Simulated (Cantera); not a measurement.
Charge: 1 mol Fe, 12 mol NH₃, 17 mol CO, 0.16 mol H₂S, held at 1377 °C and 0.00133 bar.

Method: chemical equilibrium by Gibbs-energy minimisation in Cantera with the NASA 1993 tables (ideal gas, pure condensed phases). Equilibrium is a limit: real reactors are often held back by kinetics, nucleation or transport.

```csv
species,before,after
H₂,0.437,0.438
CO,0.411,0.413
N₂,0.145,0.146
H₂S,0.000959,0.00311
Fe,0.00203,2.76e-5
HCN,2.82e-6,6.43e-5
S,0.000174,7.66e-6
H,0.00165,0.000192
S₂,0.00103,0.000146
CO₂,1.11e-5,3.63e-5
H₂O,3.80e-5,0.000124
"Fe(γ), mol",0.916,0.999
```
Gas species are given as mole fractions.

Problem. What was changed between the two runs?
A. NH₃ from 12 to 0.6 mol
B. temperature from 1377 °C to 1000 °C
C. temperature from 1377 °C to 852 °C
D. pressure from 0.00133 bar to 0.0980 bar

Solution. D, pressure from 0.00133 bar to 0.0980 bar
